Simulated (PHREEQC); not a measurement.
PHREEQC input (ion-association model, phreeqc.dat):

```
SOLUTION 1
  temp 20
  units mmol/kgw
  pH 7 charge
  F 23.8
  K 22
END
```

Output (species under 1e-12 mol/kgw left out):

```
Initial solution 1.

-----------------------------Solution composition------------------------------

	Elements           Molality       Moles

	F                 2.380e-02   2.380e-02
	K                 2.200e-02   2.200e-02

----------------------------Description of solution----------------------------

                                       pH  =   4.208      Charge balance
                                       pe  =   4.000
    Specific Conductance (µS/cm,  20°C)  = 2292
                        Density (g/cm³)  =   0.99932
                               Volume (L)  =   1.00199
                        Activity of water  =   0.999
                 Ionic strength (mol/kgw)  =   2.207e-02
                       Mass of water (kg)  =   1.000e+00
                 Total alkalinity (eq/kg)  =  -1.800e-03
                       Temperature (°C)  =  20.00
                  Electrical balance (eq)  =  -2.651e-13
 Percent error, 100*(Cat-|An|)/(Cat+|An|)  =  -0.00
                               Iterations  =   8
                                  Total H  = 1.110142e+02
                                  Total O  = 5.550622e+01

----------------------------Distribution of species----------------------------

                                               Log       Log       Log    mole V
   Species          Molality    Activity  Molality  Activity     Gamma  cm³/mol

   H+              6.989e-05   6.197e-05    -4.156    -4.208    -0.052      0.00
   OH-             1.280e-10   1.104e-10    -9.893    -9.957    -0.064     -4.20
   H2O             5.551e+01   9.992e-01     1.744    -0.000     0.000     18.05
F             2.380e-02
   F-              2.194e-02   1.893e-02    -1.659    -1.723    -0.064     -1.28
   HF              1.601e-03   1.609e-03    -2.796    -2.793     0.002     12.26
   HF2-            1.293e-04   1.120e-04    -3.889    -3.951    -0.062     21.91
K             2.200e-02
   K+              2.200e-02   1.899e-02    -1.658    -1.721    -0.064      8.93

------------------------------Saturation indices-------------------------------

  Phase               SI** log IAP   log K(293 K,   1 atm)

  H2(g)           -16.46    -19.54   -3.09  H2
  H2O(g)           -1.63     -0.00    1.63  H2O
  O2(g)           -52.08    -54.93   -2.85  O2

**For a gas, SI = log10(fugacity). Fugacity = pressure * phi / 1 atm.
  For ideal gases, phi = 1.
```

This is a speciation only: nothing precipitates in the calculation. Species that the database lacks are ignored. Rows of some solids may be left out of the saturation table. The pe isn't typed and stays at its default of 4, so the indices of metals, sulfur and redox gases mean little.
